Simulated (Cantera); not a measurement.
Input (Python, Cantera) and output of one run.

```python
import numpy as np
import cantera as ct

gas_names = """
    C CCL CCL2 CCL3 CCL4 CH CHCL CHCL3 CH2 CH2CL2 CH3 CH3CL CH4 C2 C2CL2 C2CL4 C2CL6 C2H C2HCL
    C2H2,acetylene C2H2,vinylidene C2H3,vinyl C2H4 C2H5 C2H6 C3 C3H3,propargyl C3H4,allene C3H4,propyne
    C3H4,cyclo- C3H5,allyl C3H6,propylene C3H6,cyclo- C3H7,n-propyl C3H7,i-propyl C3H8 C4 C4H2
    C4H4,1,3-cyclo- C4H6,butadiene C4H6,2-butyne C4H6,cyclo- C4H8,1-butene C4H8,cis2-buten
    C4H8,tr2-butene C4H8,isobutene C4H8,cyclo- C4H9,n-butyl C4H9,i-butyl C4H9,s-butyl C4H9,t-butyl
    C4H10,isobutane C4H10,n-butane C5 C5H6,1,3cyclo- C5H8,cyclo- C5H10,1-pentene C5H10,cyclo-
    C5H11,pentyl C5H11,t-pentyl C5H12,n-pentane C5H12,i-pentane CH3C(CH3)2CH3 C6H2 C6H5,phenyl C6H6
    C6H10,cyclo- C6H12,1-hexene C6H12,cyclo- C6H13,n-hexyl C7H7,benzyl C7H8 C7H14,1-heptene
    C7H15,n-heptyl C7H16,n-heptane C8H8,styrene C8H10,ethylbenz C8H16,1-octene C8H17,n-octyl
    C8H18,isooctane C8H18,n-octane C9H19,n-nonyl C10H8,naphthale C10H21,n-decyl C12H9,o-bipheny
    C12H10,bipheny CL CL2 H HCL H2 Si SiC SiC2 SiC4H12 SiCL SiCL2 SiCL3 SiCL4 SiH SiHCL3 SiH2 SiH2CL2
    SiH3 SiH3CL SiH4 Si2 Si2C Si3
""".split()
cond_names = """
    C(gr) C6H6(L) C7H8(L) C8H18(L),n-octa Si(cr) Si(L) SiC(b)
""".split()


def load(file, names, dense=False):
    # The tables refer to 1 bar. Condensed volumes are neglected.
    table = {s.name: s for s in ct.Species.list_from_file(file)}
    out = []
    for n in names:
        d = dict(table[n].input_data)
        d["thermo"] = dict(d["thermo"], **{"reference-pressure": 1e5})
        if dense:
            d["equation-of-state"] = {"model": "constant-volume", "density": "1e6 g/cm^3"}
        out.append(ct.Species.from_dict(d))
    return out


gas = ct.Solution(thermo="ideal-gas", species=load("nasa_gas.yaml", gas_names))
cond = {s.name: ct.Solution(thermo="fixed-stoichiometry", species=[s], name=s.name)
        for s in load("nasa_condensed.yaml", cond_names, dense=True)}
atoms = {
    '(CH3)2SiCl2': {'C': 2, 'H': 6, 'Si': 1, 'CL': 2},
    'C3H8': {'C': 3, 'H': 8},
    'H2': {'H': 2},
}
top_T = {'C(gr)': 4500, 'SiC(b)': 3050}  # K; cautious upper limits of use, not melting points


def equilibrate(T, P, feed):
    n = {}
    for name, mol in feed.items():
        for a, k in atoms[name].items():
            n[a] = n.get(a, 0.0) + k * mol
    gas.TPX = T, P, n
    mass = sum(n.values()) * gas.mean_molecular_weight
    gas.equilibrate("TP")
    valid = [c for c in cond.values() if c.min_temp <= T <= top_T.get(c.name, c.max_temp)]
    mix = ct.Mixture([(gas, mass / gas.mean_molecular_weight)] + [(c, 0.0) for c in valid])
    mix.T, mix.P = T, P
    mix.equilibrate("TP", solver="vcs", rtol=1e-11, max_steps=5000)
    return mix


results = []
feed = {'(CH3)2SiCl2': 1, 'C3H8': 0.15, 'H2': 24}  # mol
P = 88000  # Pa
for T in [1700, 1800, 1900, 2000, 2100, 2200, 2300, 2400, 2500]:
    mix = equilibrate(T, P, feed)
    results.append((T, P, feed, dict(zip(mix.species_names, mix.species_moles))))

top = {s: max(r[3][s] / sum(r[3][g] for g in gas_names) for r in results) for s in gas_names}
cols = sorted((s for s in top if top[s] > 1e-05), key=lambda s: -top[s])[:7]
seen = [c for c in cond_names if any(r[3].get(c, 0) > 1e-12 for r in results)]
print("log10 of partial pressures in bar; condensed amounts in mol")
print(f"{'T/K':>10s}" + "".join(f"{s[:9]:>10s}" for s in cols + seen))
for T, P, feed, n in results:
    ng = sum(n[g] for g in gas_names)
    print(f"{T:10.4g}" + "".join(f"{np.log10(max(n[s] / ng * P / 1e5, 1e-99)):10.3f}" for s in cols)
          + "".join(f"{n.get(c, 0):10.4g}" for c in seen))
```

Result:

```
log10 of partial pressures in bar; condensed amounts in mol
       T/K        H2       HCL         H C2H2,acet     SiCL2        Si        CL     C(gr)    SiC(b)
      1700    -0.087    -1.214    -3.875    -4.222    -3.616    -7.997    -5.112     1.431    0.9915
      1800    -0.087    -1.216    -3.490    -3.843    -3.472    -7.116    -4.734     1.435    0.9885
      1900    -0.088    -1.218    -3.144    -3.506    -3.346    -6.329    -4.397     1.432    0.9848
      2000    -0.088    -1.220    -2.833    -3.202    -3.234    -5.622    -4.093     1.419    0.9802
      2100    -0.089    -1.223    -2.551    -2.929    -3.136    -4.983    -3.819     1.391    0.9745
      2200    -0.090    -1.227    -2.295    -2.682    -3.048    -4.403    -3.570      1.34    0.9666
      2300    -0.093    -1.233    -2.061    -2.457    -2.971    -3.874    -3.343      1.26    0.9535
      2400    -0.097    -1.240    -1.847    -2.254    -2.905    -3.389    -3.136     1.142    0.9276
      2500    -0.104    -1.250    -1.651    -2.069    -2.848    -2.944    -2.948    0.9812     0.869
```

Cantera equilibrium calculation (NASA polynomials, part measured and part estimated; ideal gas, pure solids and liquids). The feed counts by its element totals alone. The tables' values for SiCl, SiCl3 are old estimates; treat these amounts as uncertain. Gases not in the tables: Si2H6 and higher silanes.
